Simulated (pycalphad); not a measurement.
Source of the numbers: pycalphad with the COST 507 light-alloy database (1999); pressure 1 atm. The database dates from 1999; later assessments differ in places, in temperatures and in the compounds included. Amounts are mole fractions of atoms. Kinetics are ignored, which matters at the lower temperatures.

Question: Give the equilibrium state of Mn-51.95Si (wt.%) at 550 K.

Answer: MN11SI19, fraction 0.875, with 46.9 Si wt.%; DIAMOND_A4, fraction 0.125, with 100 Si wt.%.

Database names, with the compositions (at.%) that they take in these runs: MN11SI19: Si 63 Mn 37. DIAMOND_A4 is diamond (Si).
